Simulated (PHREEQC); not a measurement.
A made-up water analysis in mg/kgw, 10 °C, pH 3.58, pe 9.7:

```json
[
 {"constituent": "Na", "mg/kgw": "5.33"},
 {"constituent": "K", "mg/kgw": "9.78"},
 {"constituent": "Ca", "mg/kgw": "78.1"},
 {"constituent": "Mg", "mg/kgw": "15.3"},
 {"constituent": "Cl", "mg/kgw": "47.2"},
 {"constituent": "S(6) as SO4", "mg/kgw": "235"},
 {"constituent": "Al", "mg/kgw": "0.0251"},
 {"constituent": "Ba", "mg/kgw": "2.52"}
]
```

Valence states are taken as typed.

The numbers come from PHREEQC with the ion-association model, wateq4f.dat.

Each row changes one thing in this solution. No solid was allowed to form.

```json
[
 {"case": "as made", "ionic strength (mol/kgw)": "0.00965", "SO4-2 (mol/kgw)": "0.00205", "Ca+2 (mol/kgw)": "0.00168", "Mg+2 (mol/kgw)": "0.000548", "CaSO4 (mol/kgw)": "0.000273", "MgSO4 (mol/kgw)": "8.13e-5", "SI of Gypsum (CaSO4:2H2O)": "-1.21", "SI of Gibbsite (Al(OH)3)": "-5.09"},
 {"case": "all concentrations times 4 at the same typed pH", "ionic strength (mol/kgw)": "0.0336", "SO4-2 (mol/kgw)": "0.00708", "Ca+2 (mol/kgw)": "0.00583", "Mg+2 (mol/kgw)": "0.00192", "CaSO4 (mol/kgw)": "0.00195", "MgSO4 (mol/kgw)": "0.000594", "SI of Gypsum (CaSO4:2H2O)": "-0.35", "SI of Gibbsite (Al(OH)3)": "-4.89"},
 {"case": "temperature from 10 to 45 °C at the same typed pH", "ionic strength (mol/kgw)": "0.00909", "SO4-2 (mol/kgw)": "0.00190", "Ca+2 (mol/kgw)": "0.00162", "Mg+2 (mol/kgw)": "0.000475", "CaSO4 (mol/kgw)": "0.000327", "MgSO4 (mol/kgw)": "…", "SI of Gypsum (CaSO4:2H2O)": "…", "SI of Gibbsite (Al(OH)3)": "-3.27"}
]
```

Some entries are withheld; supply them.


- temperature from 10 to 45 °C at the same typed pH, MgSO4 (mol/kgw): 0.000154
- temperature from 10 to 45 °C at the same typed pH, SI of Gypsum (CaSO4:2H2O): -1.25

Complexes and solids missing from the database can't appear. Some of these states are supersaturated (in Barite, for instance). Away from 25 °C the constants follow the database's enthalpies or fits; those with neither stay at their 25 °C values.
